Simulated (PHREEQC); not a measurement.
Part of a PHREEQC output (Pitzer model, pitzer.dat) (species under 1e-09 mol/kgw left out):

```
Initial solution 1.

-----------------------------Solution composition------------------------------

	Elements           Molality       Moles

	K                 1.040e-01   1.040e-01
	S(6)              8.120e-01   8.120e-01

----------------------------Description of solution----------------------------

                                       pH  =   0.084      Charge balance
                                       pe  =   4.000
    Specific Conductance (µS/cm,  20°C)  = 203086
                        Density (g/cm³)  =   1.05043
                               Volume (L)  =   1.03158
                        Activity of water  =   0.970
                 Ionic strength (mol/kgw)  =   1.216e+00
                       Mass of water (kg)  =   1.000e+00
                 Total alkalinity (eq/kg)  =  -1.520e+00
                       Temperature (°C)  =  20.00
                  Electrical balance (eq)  =   9.770e-15
 Percent error, 100*(Cat-|An|)/(Cat+|An|)  =   0.00
                               Iterations  =  22
                         Gamma iterations  =   5
                      Osmotic coefficient  =   0.92656
                         Density of water  =   0.99820
                                  Total H  = 1.125324e+02
                                  Total O  = 5.875422e+01

----------------------------Distribution of species----------------------------

                                                    MacInnes  MacInnes
                                MacInnes       Log       Log       Log    mole V
   Species          Molality    Activity  Molality  Activity     Gamma  cm³/mol

   H+              9.099e-01   8.243e-01    -0.041    -0.084    -0.043      0.00
   H2O             5.551e+01   9.700e-01     1.744    -0.013     0.000     18.05
K             1.040e-01
   K+              1.040e-01   7.060e-02    -0.983    -1.151    -0.168      9.80
S(6)          8.120e-01
   HSO4-           6.101e-01   4.192e-01    -0.215    -0.378    -0.163     40.79
   SO4-2           2.019e-01   6.126e-03    -0.695    -2.213    -1.518     19.20

------------------------------Saturation indices-------------------------------

  Phase               SI** log IAP   log K(293 K,   1 atm)

  Arcanite         -2.57     -4.52   -1.95  K2SO4
  H2O(g)           -1.65     -0.01    1.63  H2O
  Misenite        -14.40    -25.20  -10.81  K8H6(SO4)7

**For a gas, SI = log10(fugacity). Fugacity = pressure * phi / 1 atm.
  For ideal gases, phi = 1.
```

Question: What share of the S does its main species hold, and what mean charge does dissolved S carry?

Answer: HSO4- holds 75 % of the S; over all its species the charge per S is -1.25.

Precipitation was switched off in this run. In brines, pH and single-ion activities rest on the MacInnes convention. Rows of some solids may be left out of the saturation table. The pe isn't typed and stays at its default of 4, so the indices of metals, sulfur and redox gases mean little.
